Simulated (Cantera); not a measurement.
Cantera with NASA thermochemical tables; ideal gases at 1 bar, condensed phases pure. Values are per mole of reaction as written; species without (g) are pure solids or liquids, kept so even where they would boil at 1 bar. VO: taken at fixed stoichiometry.

Between 1798 and 2098 K, where is each reaction favourable under standard conditions?
- 2 VO + 2 H₂O₂(g) = V₂O₄ + 2 H₂O(g)


- 2 VO + 2 H₂O₂(g) = V₂O₄ + 2 H₂O(g): ΔG° is -704 kJ at 1798 K and -709 kJ at 2098 K; it stays negative (K > 1). ΔH° is -759 kJ and ΔS° -24 J/K at 2098 K.
